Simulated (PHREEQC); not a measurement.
Part of a PHREEQC output (ion-association model, wateq4f.dat) (species under 1e-09 mol/kgw left out):

```
Initial solution 1.

-----------------------------Solution composition------------------------------

	Elements           Molality       Moles

	K                 1.210e-02   1.210e-02
	P                 9.700e-03   9.700e-03

----------------------------Description of solution----------------------------

                                       pH  =   6.431      Charge balance
                                       pe  =   4.000
                        Activity of water  =   1.000
                 Ionic strength (mol/kgw)  =   1.444e-02
                       Mass of water (kg)  =   1.000e+00
                 Total alkalinity (eq/kg)  =   2.400e-03
                       Temperature (°C)  =  81.00
                  Electrical balance (eq)  =   1.771e-15
 Percent error, 100*(Cat-|An|)/(Cat+|An|)  =   0.00
                               Iterations  =   8
                                  Total H  = 1.110294e+02
                                  Total O  = 5.554502e+01

----------------------------Distribution of species----------------------------

                                               Log       Log       Log    mole V
   Species          Molality    Activity  Molality  Activity     Gamma  cm³/mol

   OH-             7.907e-07   6.883e-07    -6.102    -6.162    -0.060     (0)
   H+              4.162e-07   3.707e-07    -6.381    -6.431    -0.050      0.00
   H2O             5.551e+01   9.996e-01     1.744    -0.000     0.000     18.55
K             1.210e-02
   K+              1.207e-02   1.051e-02    -1.918    -1.978    -0.060     (0)
   KHPO4-          3.263e-05   2.866e-05    -4.486    -4.543    -0.056     (0)
P             9.700e-03
   H2PO4-          7.299e-03   6.410e-03    -2.137    -2.193    -0.056     (0)
   HPO4-2          2.368e-03   1.398e-03    -2.626    -2.854    -0.229     (0)
   KHPO4-          3.263e-05   2.866e-05    -4.486    -4.543    -0.056     (0)
   H3PO4           6.116e-07   6.137e-07    -6.214    -6.212     0.001     (0)
   PO4-3           1.427e-08   4.363e-09    -7.846    -8.360    -0.514     (0)

------------------------------Saturation indices-------------------------------

  Phase               SI** log IAP   log K(354 K,   1 atm)

  H2(g)           -20.86    -24.22   -3.35  H2
  H2O(g)           -0.29     -0.00    0.29  H2O
  O2(g)           -25.63    -28.73   -3.11  O2

**For a gas, SI = log10(fugacity). Fugacity = pressure * phi / 1 atm.
  For ideal gases, phi = 1.
```

What share of the P does its main species hold, and what mean charge does dissolved P carry?

H2PO4- holds 75 % of the P; over all its species the charge per P is -1.24.

No solid was allowed to form. Complexes and solids missing from the database can't appear. H3PO4, which wateq4f.dat lacks, is added to it with the constant of phreeqc.dat. Away from 25 °C the constants follow the database's enthalpies or fits; those with neither stay at their 25 °C values. Rows of some solids may be left out of the saturation table. The pe isn't typed and stays at its default of 4, so the indices of metals, sulfur and redox gases mean little. Solids whose constants lack an enthalpy keep their 25 °C log K in the table.
